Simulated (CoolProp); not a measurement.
A single-stage vapour-compression cycle with 1-butene: evaporating at 309.15 K (dew point), condensing at 335.15 K (bubble point), superheat 10 K, subcooling 2 K, compressor efficiency 0.75, no pressure losses. Each further row changes one setting.

Values from CoolProp's reference Helmholtz-energy equation of state, Lemmon 2005. It is a short technical equation, of lower accuracy than the large ones.

```json
[
 {"case": "as stated", "cooling COP": "___", "pressure ratio": "1.95", "discharge temperature (K)": "348.1", "refrigerating effect (kJ/kg)": "307", "volumetric capacity (kJ/m³)": "2930"},
 {"case": "evaporating temperature 314.15 K", "cooling COP": "___", "pressure ratio": "1.70", "discharge temperature (K)": "347.4", "refrigerating effect (kJ/kg)": "___", "volumetric capacity (kJ/m³)": "___"},
 {"case": "condensing temperature 330.15 K", "cooling COP": "___", "pressure ratio": "___", "discharge temperature (K)": "342.8", "refrigerating effect (kJ/kg)": "319", "volumetric capacity (kJ/m³)": "3050"},
 {"case": "subcooling 7 K", "cooling COP": "8.32", "pressure ratio": "1.95", "discharge temperature (K)": "348.1", "refrigerating effect (kJ/kg)": "319", "volumetric capacity (kJ/m³)": "3050"},
 {"case": "superheat 20 K", "cooling COP": "8.09", "pressure ratio": "1.95", "discharge temperature (K)": "358.1", "refrigerating effect (kJ/kg)": "324", "volumetric capacity (kJ/m³)": "2970"},
 {"case": "compressor efficiency 0.65", "cooling COP": "6.93", "pressure ratio": "1.95", "discharge temperature (K)": "351.2", "refrigerating effect (kJ/kg)": "307", "volumetric capacity (kJ/m³)": "2930"}
]
```

Task: Fill in the missing entries.

Result: 
- as stated, cooling COP: 7.99
- evaporating temperature 314.15 K, cooling COP: 10.3
- evaporating temperature 314.15 K, refrigerating effect (kJ/kg): 313
- evaporating temperature 314.15 K, volumetric capacity (kJ/m³): 3420
- condensing temperature 330.15 K, cooling COP: 10.1
- condensing temperature 330.15 K, pressure ratio: 1.73
